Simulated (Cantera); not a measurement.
Input: 1 mol SiC, 0.071 mol CO2, 3.9 mol N2, at 1 atm.

Cantera equilibrium calculation (NASA polynomials, part measured and part estimated; ideal gas, pure solids and liquids). Candidate condensed phases: C, Si, SiC, SiO2, Si2N2O, Si3N4; 34 gas species. Mutual solubility and eutectic melting of coexisting phases are not modelled. The numbers say what is thermodynamically allowed, not how fast it happens. All values below are at 1925 K.

Base state: N2 0.970, CO 0.0292, SiO 0.00126 (mole fractions); condensed: SiC(s) + Si2N2O(s).

Q: What changes in the equilibrium state with this change: pressure from 1 atm to 0.340 bar?

A: 
| species | before | after |
|---|---|---|
| N2 | 0.970 | 0.967 |
| CO | 0.0292 | 0.0276 |
| SiO | 0.00126 | 0.00532 |
| Si | 1.67e-6 | 1.05e-5 |
| SiC(s), mol | 0.954 | 0.960 |
| Si2N2O(s), mol | 0.0203 | 0.00937 |

Q: What changes in the equilibrium state with this change: SiC replaced by Si?

A: 
```
species          before     after
--------------  -------  --------
N2                0.970     0.992
CO               0.0292   0.00753
SiO             0.00126  0.000791
SiC(s), mol       0.954    0.0459
Si2N2O(s), mol   0.0203     0.114
Si3N4(s), mol         0     0.241
```
